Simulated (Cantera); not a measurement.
Cantera run:

```python
import numpy as np
import cantera as ct

gas_names = """
    O2 N2
""".split()
cond_names = """
    AL(L) ALN(s) AL2O3(a)
""".split()


# ... load() reads the species with a 1 bar reference pressure and builds the phases ...
species = {s.name: s for s in load("nasa_gas.yaml", gas_names) + load("nasa_condensed.yaml", cond_names)}
T = 1800
g = {n: (s.thermo.h(T) - T * s.thermo.s(T)) / (ct.gas_constant * T * np.log(10)) for n, s in species.items()}
valid = cond_names  # the entries whose range holds T


def stable(la, lb):
    # potentials (over RT ln 10) of the two non-metals from log10 p(O2) and log10 p(N2) in bar
    mu = {}
    mu["O"] = (g["O2"] + la) / 2
    mu["N"] = (g["N2"] + lb) / 2
    cost = {}
    for n in valid:
        c = species[n].composition
        cost[n] = (g[n] - sum(c.get(e, 0) * m for e, m in mu.items())) / c["Al"]
    return min(cost, key=cost.get)


results = []
for lb in [0, -1.4, -2.9, -4.3, -5.8, -7.2, -8.7, -10.1, -11.6, -13]:
    row = [stable(la, lb) for la in [-24, -22.7, -21.3, -20, -18.7, -17.3, -16, -14.7, -13.3, -12, -10.7, -9.3, -8, -6.7, -5.3, -4, -2.7, -1.3, 0]]
    results.append(row)
    print(f"{lb:6.1f}  " + " ".join(f"{valid.index(n):x}" for n in row))
print("key: " + ", ".join(f"{i:x} {n}" for i, n in enumerate(valid)))
```

Result:

```
   0.0  1 1 1 1 1 1 2 2 2 2 2 2 2 2 2 2 2 2 2
  -1.4  1 1 1 1 1 2 2 2 2 2 2 2 2 2 2 2 2 2 2
  -2.9  1 1 1 1 1 2 2 2 2 2 2 2 2 2 2 2 2 2 2
  -4.3  1 1 1 1 2 2 2 2 2 2 2 2 2 2 2 2 2 2 2
  -5.8  1 1 1 2 2 2 2 2 2 2 2 2 2 2 2 2 2 2 2
  -7.2  0 0 0 2 2 2 2 2 2 2 2 2 2 2 2 2 2 2 2
  -8.7  0 0 0 2 2 2 2 2 2 2 2 2 2 2 2 2 2 2 2
 -10.1  0 0 0 2 2 2 2 2 2 2 2 2 2 2 2 2 2 2 2
 -11.6  0 0 0 2 2 2 2 2 2 2 2 2 2 2 2 2 2 2 2
 -13.0  0 0 0 2 2 2 2 2 2 2 2 2 2 2 2 2 2 2 2
key: 0 AL(L), 1 ALN(s), 2 AL2O3(a)
```

Source: NASA polynomial tables (part measured, part estimated), evaluated in Cantera.
